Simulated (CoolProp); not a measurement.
The fluid at 415 K and 1.85 MPa is throttled through a valve to 1.14 MPa with no heat exchange. The same conditions are run with several fluids, on thermodynamics alone (safety and materials aside).

Model: reference Helmholtz-energy equation of state of each fluid (CF3OCH3 (HFE-143m): Akasaka 2012; oxygen: Schmidt 1985; dry air: Lemmon 2000; methane: Setzmann 1991; R507A: Lemmon 2003), in CoolProp. Blends and air are pseudo-pure fits.

Question: Rank CF3OCH3 (HFE-143m), oxygen, dry air, methane, R507A by temperature change (K), highest first.

Answer: dry air (-0.7), oxygen (-0.9), methane (-1.4), R507A (-4.6), CF3OCH3 (HFE-143m) (-6.4)

| fluid | final density (kg/m³) |
|---|---|
| CF3OCH3 (HFE-143m) | 37.0 |
| oxygen | 10.6 |
| dry air | 9.56 |
| methane | 5.34 |
| R507A | 35.2 |

Above 300 K oxygen's equation is extrapolated.
